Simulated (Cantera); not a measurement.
A perfectly stirred reactor is fed with C2H4 : O2 : N2 = 0.0032 : 0.028 : 1 (molar parts), at 7500 Torr; it is held at 1550 K, and followed from long to short residence time.

Model: GRI-Mech 3.0 (53 species, 325 reactions), integrated in Cantera. GRI-Mech 3.0 was tuned for natural gas; its chemistry of ethylene as a main component is partial and can be far from experiment.

**Question.** What does this change do: temperature 1550 to 1600 K?

**Answer.** 
| quantity | before | after |
|---|---|---|
| x(C2H4) at τ = 12.0 s | 6.48e-8 | 4.47e-8 |
| x(O2) at τ = 12.0 s | 0.0178 | 0.0178 |
| x(CH2CO) at τ = 12.0 s | 2.26e-8 | 1.37e-8 |
| x(C2H) at τ = 12.0 s | 1.63e-12 | 1.98e-12 |
| x(H2O) at τ = 12.0 s | 0.00620 | 0.00620 |
| x(C2H4) at τ = 71.0 ms | 2.29e-6 | 1.78e-6 |
| x(O2) at τ = 71.0 ms | 0.0179 | 0.0179 |
| x(CH2CO) at τ = 71.0 ms | 1.18e-6 | 8.63e-7 |
| x(C2H) at τ = 71.0 ms | 6.99e-11 | 9.63e-11 |
| x(H2O) at τ = 71.0 ms | 0.00618 | 0.00617 |

**Question.** What does this change do: pressure from 7500 Torr to 825 Torr?

**Answer.** 
```json
[
 {"quantity": "x(C2H4) at τ = 12.0 s", "before": "6.48e-8", "after": "1.43e-7"},
 {"quantity": "x(O2) at τ = 12.0 s", "before": "0.0178", "after": "0.0178"},
 {"quantity": "x(CH2CO) at τ = 12.0 s", "before": "2.26e-8", "after": "5.09e-8"},
 {"quantity": "x(C2H) at τ = 12.0 s", "before": "1.63e-12", "after": "7.44e-12"},
 {"quantity": "x(H2O) at τ = 12.0 s", "before": "0.00620", "after": "0.00619"},
 {"quantity": "x(C2H4) at τ = 71.0 ms", "before": "2.29e-6", "after": "2.28e-6"},
 {"quantity": "x(O2) at τ = 71.0 ms", "before": "0.0179", "after": "0.0179"},
 {"quantity": "x(CH2CO) at τ = 71.0 ms", "before": "1.18e-6", "after": "1.56e-6"},
 {"quantity": "x(C2H) at τ = 71.0 ms", "before": "6.99e-11", "after": "1.41e-10"},
 {"quantity": "x(H2O) at τ = 71.0 ms", "before": "0.00618", "after": "0.00608"}
]
```
